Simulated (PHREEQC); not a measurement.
Consider water at 25 °C with 0.0092 mol MnSO4, 0.0056 mol NiCl2, 0.13 mol H2SO4 and 0.0027 mol LiI per kg of water. Closed to the air; pH follows from the charge balance.

All values are PHREEQC results (ion-association model, wateq4f.dat), not measurements.

Q: The ionic strength comes out as 0.208 mol/kgw. What activity coefficients do Mn+2, I-, Li+, Cl-, HSO4- get?

A: Mn+2 0.32, I- 0.74, Li+ 0.76, Cl- 0.71, HSO4- 0.73.

This is a speciation only: nothing precipitates in the calculation.
